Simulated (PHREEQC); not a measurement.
Part of a PHREEQC output (ion-association model, wateq4f.dat) (species under 1e-09 mol/kgw left out):

```
Initial solution 1.

-----------------------------Solution composition------------------------------

	Elements           Molality       Moles

	F                 1.179e-01   1.179e-01
	Na                2.700e-02   2.700e-02
	Si                1.400e-02   1.400e-02

----------------------------Description of solution----------------------------

                                       pH  =   2.409      Charge balance
                                       pe  =   4.000
                        Activity of water  =   0.999
                 Ionic strength (mol/kgw)  =   4.555e-02
                       Mass of water (kg)  =   1.000e+00
                 Total alkalinity (eq/kg)  =  -9.090e-02
                       Temperature (°C)  =  60.00
                  Electrical balance (eq)  =  -1.100e-15
 Percent error, 100*(Cat-|An|)/(Cat+|An|)  =  -0.00
                               Iterations  =  14
                                  Total H  = 1.110473e+02
                                  Total O  = 5.550622e+01

----------------------------Distribution of species----------------------------

                                               Log       Log       Log    mole V
   Species          Molality    Activity  Molality  Activity     Gamma  cm³/mol

   H+              4.586e-03   3.895e-03    -2.339    -2.409    -0.071      0.00
   H2O             5.551e+01   9.987e-01     1.744    -0.001     0.000     18.32
F             1.179e-01
   HF              2.878e-02   2.908e-02    -1.541    -1.536     0.005     (0)
   SiF6-2          1.400e-02   6.348e-03    -1.854    -2.197    -0.343     (0)
   F-              3.154e-03   2.545e-03    -2.501    -2.594    -0.093     (0)
   H2F2            5.698e-04   5.759e-04    -3.244    -3.240     0.005     (0)
   HF2-            4.031e-04   3.252e-04    -3.395    -3.488    -0.093     (0)
   NaF             3.197e-05   3.230e-05    -4.495    -4.491     0.005     (0)
Na            2.700e-02
   Na+             2.697e-02   2.206e-02    -1.569    -1.656    -0.087     (0)
   NaF             3.197e-05   3.230e-05    -4.495    -4.491     0.005     (0)
Si            1.400e-02
   SiF6-2          1.400e-02   6.348e-03    -1.854    -2.197    -0.343     (0)
   H4SiO4          1.180e-06   1.193e-06    -5.928    -5.923     0.005     (0)

------------------------------Saturation indices-------------------------------

  Phase               SI** log IAP   log K(333 K,   1 atm)

  Chalcedony       -2.73     -5.92   -3.19  SiO2
  Cristobalite     -2.76     -5.92   -3.16  SiO2
  H2(g)           -12.82    -16.10   -3.29  H2
  H2O(g)           -0.70     -0.00    0.70  H2O
  O2(g)           -47.00    -50.06   -3.06  O2
  Quartz           -2.40     -5.92   -3.52  SiO2
  Silicagel        -3.25     -5.92   -2.68  SiO2
  SiO2(a)          -3.47     -5.92   -2.45  SiO2

**For a gas, SI = log10(fugacity). Fugacity = pressure * phi / 1 atm.
  For ideal gases, phi = 1.
```

**Question.** What share of the F does its main species hold, and what mean charge does dissolved F carry?

**Answer.** SiF6-2 holds 71 % of the F; over all its species the charge per F is -0.27.

No solid was allowed to form. Complexes and solids missing from the database can't appear. At this temperature some constants are extrapolated from 25 °C, and those without enthalpy data are left unchanged. SiF6-2 is the database's only silicon fluoride. Rows of some solids may be left out of the saturation table. The pe isn't typed and stays at its default of 4, so the indices of metals, sulfur and redox gases mean little. Solids whose constants lack an enthalpy keep their 25 °C log K in the table.
